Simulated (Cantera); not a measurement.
A perfectly stirred reactor is fed with C₂H₆ : O₂ : N₂ = 1 : 8.14 : 30.6 (molar parts), equivalence ratio 0.43, at 1700000 Pa; it is adiabatic with a 350 K inlet, and is followed from long to short residence time, starting on the burning branch (τ in s: 0.029, 0.011, 0.0045, 0.0017, 0.00068, 0.00027, 0.0001, 4.1e-05, 1.6e-05).

Cantera simulation using GRI-Mech 3.0 (53 species, 325 reactions); the numbers are that mechanism's predictions, not measurements. The pressure lies above the range GRI-Mech 3.0 was tuned for (to about 10 atm).

### Question
Predict: blow-out, bracketed by the residence times tried; x(C₂H₆) at τ = 29.0 ms; x(O₂) at τ = 29.0 ms; x(CH₃) at τ = 29.0 ms; x(C₂H₂) at τ = 29.0 ms; x(CO) at τ = 29.0 ms; x(C₂H₆) at τ = 0.680 ms; x(O₂) at τ = 0.680 ms.

### Answer
blow-out, bracketed by the residence times tried: burning at 11.0 ms, out at 4.50 ms
x(C₂H₆) at τ = 29.0 ms: 3.50e-5
x(O₂) at τ = 29.0 ms: 0.117
x(CH₃) at τ = 29.0 ms: 7.01e-7
x(C₂H₂) at τ = 29.0 ms: 8.07e-6
x(CO) at τ = 29.0 ms: 0.00222
x(C₂H₆) at τ = 0.680 ms: 0.0252
x(O₂) at τ = 0.680 ms: 0.205
